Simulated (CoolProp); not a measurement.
The fluid at 271.3 K and 1.14 MPa flows at 0.49 m/s in a round tube of 50 mm bore and 45 µm roughness, fully developed (64/Re and Nu = 3.66 if laminar; Colebrook and Gnielinski if turbulent). The same conditions are run with several fluids, on thermodynamics alone (safety and materials aside).

Model: reference Helmholtz-energy equation of state of each fluid (R143a: Lemmon and Jacobsen 2000; R1234yf: Lemmon 2022; R142b: Lemmon 2006; toluene: Lemmon 2006; c-C4F8 (RC318): Platzer 1990), in CoolProp. The equations of Platzer and Polt are older, rougher fits.

| fluid | Reynolds number | Darcy friction factor | pressure drop (Pa/m) | heat-transfer coefficient (W/(m² K)) | mass flow (kg/h) |
|---|---|---|---|---|---|
| R143a | [?] | 0.0208 | 51.7 | 1220 | 3580 |
| R1234yf | 141000 | [?] | 60.3 | [?] | 4110 |
| R142b | 91900 | 0.0220 | 62.3 | [?] | 4080 |
| toluene | 27200 | 0.0262 | 55.8 | 634 | 3080 |
| c-C4F8 (RC318) | 70700 | [?] | 87.4 | [?] | 5560 |

What belongs in the gaps?


- R143a, Reynolds number: 174000
- R1234yf, Darcy friction factor: 0.0212
- R1234yf, heat-transfer coefficient (W/(m² K)): 1040
- R142b, heat-transfer coefficient (W/(m² K)): 940
- c-C4F8 (RC318), Darcy friction factor: 0.0227
- c-C4F8 (RC318), heat-transfer coefficient (W/(m² K)): 756

Transport values come from each fluid's own correlations; those of R143a, R1234yf, R142b, c-C4F8 (RC318) are estimates that may be off by 10 % or more.
